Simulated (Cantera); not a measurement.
Charge: 1 mol Si, 0.77 mol NH₃, 19 mol CO, held at 0.00133 bar.

Cantera equilibrium calculation (NASA polynomials, part measured and part estimated; ideal gas, pure solids and liquids). Candidate condensed phases: C, C₆H₆, C₇H₈, C₈H₁₈, H₂O, Si, SiC, SiO₂, Si₂N₂O, Si₃N₄; 151 gas species. Mutual solubility and eutectic melting of coexisting phases are not modelled. The tables hold silica as quartz up to 1696 K and as liquid above; real silica turns to tridymite and cristobalite and melts near 1996 K. Equilibrium is a limit: real reactors are often held back by kinetics, nucleation or transport.

x: gas mole fraction; n: condensed amount in mol.

```tsv
T (°C)	x CO	x H₂	x SiO	x CO₂	x N₂	x H	n C(graphite)	n SiO₂(β-quartz)	n SiC(s)	n Si₂N₂O(s)
575	0.891	0.0633	<1e-12	0.0241	0.0213	1.31e-10	2.45	1.00	0	0
675	0.915	0.0623	<1e-12	0.00195	0.0208	3.59e-9	2.04	1.00	0	0
775	0.917	0.0623	3.47e-11	0.000249	0.0208	5.28e-8	2.00	1.00	0	0
875	0.917	0.0623	3.30e-8	4.56e-5	0.0208	4.90e-7	2.00	1.000	0	0
975	0.917	0.0623	1.02e-5	1.11e-5	0.0208	3.19e-6	2.00	1.000	0	0
1075	0.938	0.0580	0.00102	3.71e-6	0.00327	1.53e-5	0	0	…	0.320
1175	0.920	0.0572	0.0120	3.48e-6	0.0105	6.03e-5	0	0	…	0.172
1275	0.901	0.0561	0.0243	1.60e-6	0.0187	0.000200	0	0	0.500	0
1375	0.900	0.0559	0.0243	6.16e-7	0.0187	0.000577	0	0	0.500	0
1475	0.900	0.0554	0.0243	2.65e-7	0.0187	0.00147	0	0	0.499	0
1575	0.899	0.0544	0.0242	1.25e-7	0.0186	0.00339	0	0	0.495	0
1675	0.897	0.0523	0.0236	6.33e-8	0.0185	0.00708	0	0	0.482	0
1775	0.892	0.0485	0.0214	3.29e-8	0.0183	0.0135	0	0	…	0
```

What belongs in the gaps?


- 1075, n SiC(s): 0.340
- 1175, n SiC(s): 0.414
- 1775, n SiC(s): 0.427
